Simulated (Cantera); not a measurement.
What does this Cantera script print?

```python
import numpy as np
import cantera as ct

gas_names = """
    NH3 H
""".split()
cond_names = """
    Cr(cr) Cr(L) CrN(s)
""".split()


# ... load() reads the species with a 1 bar reference pressure and builds the phases ...
species = {s.name: s for s in load("nasa_gas.yaml", gas_names) + load("nasa_condensed.yaml", cond_names)}
# Each term lists the table entries of one substance; the one whose range holds T is used.
reactions = {
    'NH3(g) + Cr = 3 H(g) + CrN':
        [(-1, ['NH3']), (-1, ['Cr(cr)', 'Cr(L)']), (3, ['H']), (1, ['CrN(s)'])],
}


def pick(names, T):
    return next(species[n] for n in names if species[n].thermo.min_temp <= T <= species[n].thermo.max_temp)


results = []
for label, terms in reactions.items():
    print(label)
    print("     T/K   dH/kJ  dS/(J/K)   dG/kJ   log10 K")
    for T in [300, 1523, 1598, 1673, 1748, 1823]:
        used = [(nu, pick(names, T)) for nu, names in terms]
        dH = sum(nu * s.thermo.h(T) for nu, s in used) / 1e6
        dS = sum(nu * s.thermo.s(T) for nu, s in used) / 1e3
        dG = dH - T * dS / 1e3
        logK = -dG * 1e6 / (ct.gas_constant * T * np.log(10))
        results.append((label, T, dH, dS, dG, logK, [s.name for _, s in used]))
        print(f"{T:8g} {dH:8.1f} {dS:8.1f} {dG:8.1f} {logK:8.2f}")
```

Result:

```
NH3(g) + Cr = 3 H(g) + CrN
     T/K   dH/kJ  dS/(J/K)   dG/kJ   log10 K
     300    582.7    165.3    533.1   -92.83
    1523    619.9    223.3    279.8    -9.60
    1598    620.6    223.8    263.0    -8.60
    1673    621.2    224.1    246.2    -7.69
    1748    621.6    224.4    229.4    -6.85
    1823    621.9    224.5    212.6    -6.09
```

Source: NASA polynomial tables (part measured, part estimated), evaluated in Cantera. Condensed species are held in their standard states even where they would react or evaporate.
